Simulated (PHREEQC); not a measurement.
Part of a PHREEQC output (ion-association model, phreeqc.dat) (species under 1e-09 mol/kgw left out):

```
Initial solution 1.

-----------------------------Solution composition------------------------------

	Elements           Molality       Moles

	F                 4.160e-02   4.160e-02
	N(-3)             3.000e-04   3.000e-04
	S(6)              3.800e-03   3.800e-03

----------------------------Description of solution----------------------------

                                       pH  =   2.066      Charge balance
                                       pe  =   4.000
    Specific Conductance (µS/cm,  27°C)  = 3798
                        Density (g/cm³)  =   0.99714
                               Volume (L)  =   1.00408
                        Activity of water  =   0.999
                 Ionic strength (mol/kgw)  =   1.209e-02
                       Mass of water (kg)  =   1.000e+00
                 Total alkalinity (eq/kg)  =  -4.890e-02
                       Temperature (°C)  =  27.00
                  Electrical balance (eq)  =  -2.015e-13
 Percent error, 100*(Cat-|An|)/(Cat+|An|)  =  -0.00
                               Iterations  =   8
                                  Total H  = 1.110625e+02
                                  Total O  = 5.552142e+01

----------------------------Distribution of species----------------------------

                                               Log       Log       Log    mole V
   Species          Molality    Activity  Molality  Activity     Gamma  cm³/mol

   H+              9.461e-03   8.580e-03    -2.024    -2.066    -0.042      0.00
   H2O             5.551e+01   9.991e-01     1.744    -0.000     0.000     18.08
F             4.160e-02
   HF              3.751e-02   3.762e-02    -1.426    -1.425     0.001     12.59
   F-              3.163e-03   2.819e-03    -2.500    -2.550    -0.050     -1.22
   HF2-            4.623e-04   4.131e-04    -3.335    -3.384    -0.049     22.22
N(-3)         3.000e-04
   NH4+            2.943e-04   2.614e-04    -3.531    -3.583    -0.052     18.09
   NH4SO4-         5.655e-06   5.053e-06    -5.248    -5.296    -0.049     38.29
S(6)          3.800e-03
   SO4-2           2.330e-03   1.501e-03    -2.633    -2.824    -0.191     15.05
   HSO4-           1.464e-03   1.308e-03    -2.834    -2.883    -0.049     40.48
   NH4SO4-         5.655e-06   5.053e-06    -5.248    -5.296    -0.049     38.29

------------------------------Saturation indices-------------------------------

  Phase               SI** log IAP   log K(300 K,   1 atm)

  H2(g)           -12.19    -15.29   -3.11  H2
  H2O(g)           -1.45     -0.00    1.45  H2O
  NH3(g)          -12.45    -10.70    1.75  NH3
  O2(g)           -58.25    -61.16   -2.91  O2

**For a gas, SI = log10(fugacity). Fugacity = pressure * phi / 1 atm.
  For ideal gases, phi = 1.
```

Question: What share of the F does its main species hold, and what mean charge does dissolved F carry?

Answer: HF holds 90 % of the F; over all its species the charge per F is -0.09.

Precipitation was switched off in this run. Rows of some solids may be left out of the saturation table. The pe isn't typed and stays at its default of 4, so the indices of metals, sulfur and redox gases mean little. The printed conductance leaves out ions that have no diffusion coefficient in the database.
